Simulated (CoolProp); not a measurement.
CHF3 (R23) at 293.15 K and 6.43 MPa flows at 1.5 m/s in a round tube of 100 mm bore and 15 µm roughness, fully developed (64/Re and Nu = 3.66 if laminar; Colebrook and Gnielinski if turbulent). Each further row changes one setting.

The numbers come from the reference Helmholtz-energy equation of state, Penoncello 2003 in CoolProp.

```
case             Reynolds number  Darcy friction factor  pressure drop (Pa/m)  heat-transfer coefficient (W/(m² K))  mass flow (kg/h)
---------------  ---------------  ---------------------  --------------------  ------------------------------------  ----------------
as stated                1870000                 0.0136                   143                                  3580             39700
velocity 3 m/s           3730000                 0.0133                   560                                  7010             79300
diameter 200 mm          3730000                 0.0119                  62.7                                  3190            159000
```

Viscosity comes from a separate model (Shan 2000). Thermal conductivity comes from a separate model (Shan 2000).
